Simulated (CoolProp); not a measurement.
A single-stage vapour-compression cycle with the fluid: evaporating at 313.15 K (dew point), condensing at 345.15 K (bubble point), superheat 2 K, subcooling 0 K, compressor efficiency 0.6, no pressure losses. The same conditions are run with several fluids, on thermodynamics alone (safety and materials aside).

Computed with CoolProp (reference Helmholtz-energy equation of state of each fluid (R1233zd(E): Akasaka 2022; R245fa: Akasaka 2015; n-hexane: Thol 2019; diethyl ether: Thol 2014; 1,2-dichloroethane: Thol 2015; R142b: Lemmon 2006)).

**Question.** Rank R1233zd(E), R245fa, n-hexane, diethyl ether, 1,2-dichloroethane, R142b by cooling COP, highest first.

**Answer.** 1,2-dichloroethane (5.45), n-hexane (5.12), diethyl ether (5.07), R1233zd(E) (5.04), R245fa (4.93), R142b (4.88)

```json
[
 {"fluid": "R1233zd(E)", "pressure ratio": "2.49", "discharge temperature (K)": "354.9", "refrigerating effect (kJ/kg)": "144", "volumetric capacity (kJ/m³)": "1670"},
 {"fluid": "R245fa", "pressure ratio": "2.56", "discharge temperature (K)": "351.9", "refrigerating effect (kJ/kg)": "139", "volumetric capacity (kJ/m³)": "1930"},
 {"fluid": "n-hexane", "pressure ratio": "3.01", "discharge temperature (K)": "347.6", "refrigerating effect (kJ/kg)": "282", "volumetric capacity (kJ/m³)": "354"},
 {"fluid": "diethyl ether", "pressure ratio": "2.65", "discharge temperature (K)": "350.5", "refrigerating effect (kJ/kg)": "278", "volumetric capacity (kJ/m³)": "1020"},
 {"fluid": "1,2-dichloroethane", "pressure ratio": "3.37", "discharge temperature (K)": "380.6", "refrigerating effect (kJ/kg)": "306", "volumetric capacity (kJ/m³)": "241"},
 {"fluid": "R142b", "pressure ratio": "2.22", "discharge temperature (K)": "357.5", "refrigerating effect (kJ/kg)": "148", "volumetric capacity (kJ/m³)": "3380"}
]
```
